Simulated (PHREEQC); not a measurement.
PHREEQC input (ion-association model, wateq4f.dat):

```
SOLUTION 1
  temp 25
  units mmol/kgw
  pH 7 charge
  Na 3.2
END
```

Output (species under 1e-08 mol/kgw left out):

```
Initial solution 1.

-----------------------------Solution composition------------------------------

	Elements           Molality       Moles

	Na                3.200e-03   3.200e-03

----------------------------Description of solution----------------------------

                                       pH  =  11.478      Charge balance
                                       pe  =   4.000
                        Activity of water  =   1.000
                 Ionic strength (mol/kgw)  =   3.200e-03
                       Mass of water (kg)  =   1.000e+00
                 Total alkalinity (eq/kg)  =   3.200e-03
                       Temperature (°C)  =  25.00
                  Electrical balance (eq)  =  -6.418e-17
 Percent error, 100*(Cat-|An|)/(Cat+|An|)  =  -0.00
                               Iterations  =   8
                                  Total H  = 1.110156e+02
                                  Total O  = 5.550942e+01

----------------------------Distribution of species----------------------------

                                               Log       Log       Log    mole V
   Species          Molality    Activity  Molality  Activity     Gamma  cm³/mol

   OH-             3.200e-03   3.006e-03    -2.495    -2.522    -0.027     (0)
   H2O             5.551e+01   9.999e-01     1.744    -0.000     0.000     18.07
Na            3.200e-03
   Na+             3.200e-03   3.010e-03    -2.495    -2.521    -0.027     (0)

------------------------------Saturation indices-------------------------------

  Phase               SI** log IAP   log K(298 K,   1 atm)

  H2(g)           -30.96    -34.11   -3.15  H2
  H2O(g)           -1.51     -0.00    1.51  H2O
  O2(g)           -21.28    -24.17   -2.89  O2

**For a gas, SI = log10(fugacity). Fugacity = pressure * phi / 1 atm.
  For ideal gases, phi = 1.
```

No solid was allowed to form. Rows of some solids may be left out of the saturation table. The pe isn't typed and stays at its default of 4, so the indices of metals, sulfur and redox gases mean little.
